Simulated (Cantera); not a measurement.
A Cantera script and what it prints.

```python
import numpy as np
import cantera as ct

gas_names = """
    C CF CF2 CF3 CF4 CH CHF3 CH2 CH2F2 CH3 CH3F CH4 C2 C2F2 C2F4 C2H C2HF C2H2,acetylene C2H2,vinylidene
    C2H3,vinyl C2H4 C2H5 C2H6 C3 C3H3,propargyl C3H4,allene C3H4,propyne C3H4,cyclo- C3H5,allyl
    C3H6,propylene C3H6,cyclo- C3H7,n-propyl C3H7,i-propyl C3H8 C4 C4H2 C4H4,1,3-cyclo- C4H6,butadiene
    C4H6,2-butyne C4H6,cyclo- C4H8,1-butene C4H8,cis2-buten C4H8,tr2-butene C4H8,isobutene C4H8,cyclo-
    C4H9,n-butyl C4H9,i-butyl C4H9,s-butyl C4H9,t-butyl C4H10,isobutane C4H10,n-butane C5 C5H6,1,3cyclo-
    C5H8,cyclo- C5H10,1-pentene C5H10,cyclo- C5H11,pentyl C5H11,t-pentyl C5H12,n-pentane C5H12,i-pentane
    CH3C(CH3)2CH3 C6H2 C6H5,phenyl C6H6 C6H10,cyclo- C6H12,1-hexene C6H12,cyclo- C6H13,n-hexyl
    C7H7,benzyl C7H8 C7H14,1-heptene C7H15,n-heptyl C7H16,n-heptane C8H8,styrene C8H10,ethylbenz
    C8H16,1-octene C8H17,n-octyl C8H18,isooctane C8H18,n-octane C9H19,n-nonyl C10H8,naphthale
    C10H21,n-decyl C12H9,o-bipheny C12H10,bipheny F F2 H HF H2 H2F2 H3F3 H4F4 H5F5 H6F6 H7F7
""".split()
cond_names = """
    C(gr) C6H6(L) C7H8(L) C8H18(L),n-octa
""".split()


def load(file, names, dense=False):
    # The tables refer to 1 bar. Condensed volumes are neglected.
    table = {s.name: s for s in ct.Species.list_from_file(file)}
    out = []
    for n in names:
        d = dict(table[n].input_data)
        d["thermo"] = dict(d["thermo"], **{"reference-pressure": 1e5})
        if dense:
            d["equation-of-state"] = {"model": "constant-volume", "density": "1e6 g/cm^3"}
        out.append(ct.Species.from_dict(d))
    return out


gas = ct.Solution(thermo="ideal-gas", species=load("nasa_gas.yaml", gas_names))
cond = {s.name: ct.Solution(thermo="fixed-stoichiometry", species=[s], name=s.name)
        for s in load("nasa_condensed.yaml", cond_names, dense=True)}
atoms = {
    'CH3F': {'C': 1, 'H': 3, 'F': 1},
    'CH4': {'C': 1, 'H': 4},
    'H2': {'H': 2},
}
top_T = {'C(gr)': 4500}  # K; cautious upper limits of use, not melting points


def equilibrate(T, P, feed):
    n = {}
    for name, mol in feed.items():
        for a, k in atoms[name].items():
            n[a] = n.get(a, 0.0) + k * mol
    gas.TPX = T, P, n
    mass = sum(n.values()) * gas.mean_molecular_weight
    gas.equilibrate("TP")
    valid = [c for c in cond.values() if c.min_temp <= T <= top_T.get(c.name, c.max_temp)]
    mix = ct.Mixture([(gas, mass / gas.mean_molecular_weight)] + [(c, 0.0) for c in valid])
    mix.T, mix.P = T, P
    mix.equilibrate("TP", solver="vcs", rtol=1e-11, max_steps=5000)
    return mix


results = []
feed = {'CH3F': 1, 'CH4': 0.021, 'H2': 0.086}  # mol
T = 2698.15  # K
P = 3200  # Pa
mix = equilibrate(T, P, feed)
results.append((T, P, feed, dict(zip(mix.species_names, mix.species_moles))))
x = sorted(zip(gas.X, gas.species_names), reverse=True)
print(f"T = {T:g} K  P = {P:g} Pa  gas = {mix.phase_moles(0):.4g} mol")
print("   x: " + "  ".join(f"{s} {v:.3e}" for v, s in x if v > 1e-06))
print("   condensed (mol): " + ("  ".join(f"{mix.phase(i).name} {mix.phase_moles(i):.4g}"
      for i in range(1, mix.n_phases) if mix.phase_moles(i) > 1e-12) or "none"))
```

Output:

```
T = 2698.15 K  P = 3200 Pa  gas = 2.358 mol
   x: HF 4.234e-01  H2 3.734e-01  H 1.927e-01  C2H2,acetylene 8.746e-03  F 7.367e-04  C2H 4.776e-04  C3 2.683e-04  C4H2 8.510e-05  C 6.479e-05  CF 4.219e-05  C2 2.568e-05  C2H2,vinylidene 1.266e-05  CH 5.533e-06  CH2 4.982e-06  CH3 4.417e-06  C2HF 3.033e-06  C5 1.777e-06
   condensed (mol): C(gr) 0.9743
```

These are equilibrium values from Cantera (NASA tables, ideal gas, pure condensed phases), not measurements of a reactor.
